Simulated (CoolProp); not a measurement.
A single-stage vapour-compression cycle with R1123: evaporating at 266.15 K (dew point), condensing at 315.15 K (bubble point), superheat 5 K, subcooling 5 K, compressor efficiency 0.9, no pressure losses. Each further row changes one setting.

Computed with CoolProp (reference Helmholtz-energy equation of state, Akasaka 2020).

```tsv
case	cooling COP	pressure ratio	discharge temperature (K)	refrigerating effect (kJ/kg)	volumetric capacity (kJ/m³)
as stated	3.37	3.60	335.6	114	4290
evaporating temperature 271.15 K	3.93	3.09	333.9	116	5100
condensing temperature 310.15 K	3.99	3.21	329.1	123	4630
subcooling 10 K	3.65	3.60	335.6	123	4650
superheat 15 K	3.42	3.60	344.8	123	4380
compressor efficiency 0.8	3.00	3.60	338.8	114	4290
```
